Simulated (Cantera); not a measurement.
A freely propagating, adiabatic, planar premixed flame of 9.14 % CO, 6.58 % H2, 5.94 % CH4, 16.5 % O2, 61.9 % N2, equivalence ratio 1.2, unburnt at 700 K and 0.444 atm; multicomponent+Soret transport, grid criteria slope 0.08 and curve 0.16, no radiation.

Detailed kinetics in Cantera: GRI-Mech 3.0 (53 species, 325 reactions). Burning velocities carry a grid error of a few per cent, more on coarse grids.

x: mole fraction of selected species; z is measured from the peak of heat release.

```json
[
 {"z (mm)": "-1.62", "T (K)": "700", "u (m/s)": "3.72", "x CO": "0.0914", "x H2": "0.0657", "x CH4": "0.0594", "x H2O2": "<1e-8", "x CH2O": "<1e-8", "x O": "<1e-8"},
 {"z (mm)": "-1.08", "T (K)": "700", "u (m/s)": "3.72", "x CO": "0.0915", "x H2": "0.0652", "x CH4": "0.0594", "x H2O2": "2.84e-8", "x CH2O": "1.70e-7", "x O": "5.11e-8"},
 {"z (mm)": "-0.810", "T (K)": "701", "u (m/s)": "3.72", "x CO": "0.0916", "x H2": "0.0641", "x CH4": "0.0595", "x H2O2": "[?]", "x CH2O": "[?]", "x O": "[?]"},
 {"z (mm)": "-0.540", "T (K)": "714", "u (m/s)": "3.78", "x CO": "0.0918", "x H2": "0.0608", "x CH4": "0.0592", "x H2O2": "1.50e-6", "x CH2O": "2.04e-5", "x O": "5.01e-6"},
 {"z (mm)": "-0.270", "T (K)": "882", "u (m/s)": "4.66", "x CO": "0.0940", "x H2": "0.0547", "x CH4": "0.0530", "x H2O2": "2.61e-6", "x CH2O": "0.000182", "x O": "9.61e-5"},
 {"z (mm)": "-0.135", "T (K)": "1203", "u (m/s)": "6.41", "x CO": "0.102", "x H2": "0.0529", "x CH4": "0.0361", "x H2O2": "2.28e-6", "x CH2O": "0.000604", "x O": "0.000519"},
 {"z (mm)": "0", "T (K)": "1612", "u (m/s)": "8.70", "x CO": "0.115", "x H2": "0.0476", "x CH4": "0.0108", "x H2O2": "7.56e-7", "x CH2O": "0.000683", "x O": "0.00252"},
 {"z (mm)": "0.135", "T (K)": "1807", "u (m/s)": "9.79", "x CO": "0.114", "x H2": "[?]", "x CH4": "[?]", "x H2O2": "[?]", "x CH2O": "[?]", "x O": "[?]"},
 {"z (mm)": "0.270", "T (K)": "1858", "u (m/s)": "10.0", "x CO": "0.103", "x H2": "0.0284", "x CH4": "5.74e-5", "x H2O2": "2.51e-7", "x CH2O": "9.67e-6", "x O": "0.00936"},
 {"z (mm)": "0.540", "T (K)": "1904", "u (m/s)": "10.2", "x CO": "0.0870", "x H2": "0.0270", "x CH4": "1.60e-7", "x H2O2": "2.18e-7", "x CH2O": "2.99e-8", "x O": "0.0101"},
 {"z (mm)": "1.08", "T (K)": "1959", "u (m/s)": "10.5", "x CO": "0.0766", "x H2": "0.0282", "x CH4": "<1e-8", "x H2O2": "1.75e-7", "x CH2O": "<1e-8", "x O": "0.00950"},
 {"z (mm)": "2.16", "T (K)": "2028", "u (m/s)": "10.8", "x CO": "0.0739", "x H2": "0.0279", "x CH4": "<1e-8", "x H2O2": "1.35e-7", "x CH2O": "<1e-8", "x O": "0.00829"},
 {"z (mm)": "4.32", "T (K)": "2119", "u (m/s)": "11.2", "x CO": "0.0729", "x H2": "0.0263", "x CH4": "<1e-8", "x H2O2": "9.83e-8", "x CH2O": "<1e-8", "x O": "0.00661"}
]
```

### Question
What belongs in the gaps?

### Answer

- -0.810, x H2O2: 2.41e-7
- -0.810, x CH2O: 1.80e-6
- -0.810, x O: 4.44e-7
- 0.135, x H2: 0.0355
- 0.135, x CH4: 0.00110
- 0.135, x H2O2: 2.93e-7
- 0.135, x CH2O: 0.000148
- 0.135, x O: 0.00670
